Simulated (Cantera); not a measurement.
Mixture: 8.58 % CH3OH, 19.2 % O2, 72.2 % N2, equivalence ratio 0.67, at 6.30 bar, adiabatic and at constant pressure. Ignition delay is the time to a rise of 400 K.

Computed with Cantera and GRI-Mech 3.0 (53 species, 325 reactions). GRI-Mech 3.0 was tuned for natural gas; its chemistry of methanol as a main component is partial and can be far from experiment.

### Question
At T0 = 1675 K, what is the delay, and which 7 reactions control it most (d ln τ / d ln k, from doubling and halving each rate constant)?

### Answer
The delay is 12.8 µs.
| reaction | d ln τ / d ln k | faster rate |
|---|---|---|
| 2 OH (+M) <=> H2O2 (+M) | -0.24 | shortens it |
| CH2O + HO2 <=> H2O2 + HCO | -0.20 | shortens it |
| CH3 + OH (+M) <=> CH3OH (+M) | -0.18 | shortens it |
| H + O2 <=> O + OH | -0.18 | shortens it |
| CH3OH + OH <=> CH3O + H2O | -0.17 | shortens it |
| CH2(S) + H2O (+M) <=> CH3OH (+M) | -0.16 | shortens it |
| H2O2 + OH <=> H2O + HO2 | 0.12 | lengthens it |
